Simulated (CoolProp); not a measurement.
A simple Rankine cycle with isopentane: condensing at 291.15 K, boiler at 1.5 MPa, turbine inlet 499 K, turbine efficiency 0.6, pump efficiency 0.8, no recuperator. Each further row changes one setting.

Model: reference Helmholtz-energy equation of state, Lemmon 2006, in CoolProp. It is a short technical equation, of lower accuracy than the large ones.

```
case                             thermal efficiency (%)  net work (kJ/kg)  heat in (kJ/kg)  turbine exit temperature (K)  volume ratio over the turbine
-------------------------------  ----------------------  ----------------  ---------------  ----------------------------  -----------------------------
as stated                                          11.8               [?]              761                         451.4                           21.6
condensing temperature 283.15 K                    12.6              98.5              779                           [?]                           29.2
boiler pressure 1.05 MPa                           10.6               [?]              770                         458.6                            [?]
turbine efficiency 0.5                              9.7               [?]              761                         457.9                           22.0
```

Task: What belongs in the gaps?

Result: 
- as stated, net work (kJ/kg): 89.6
- condensing temperature 283.15 K, turbine exit temperature (K): 447.4
- boiler pressure 1.05 MPa, net work (kJ/kg): 81.7
- boiler pressure 1.05 MPa, volume ratio over the turbine: 14.7
- turbine efficiency 0.5, net work (kJ/kg): 74.2
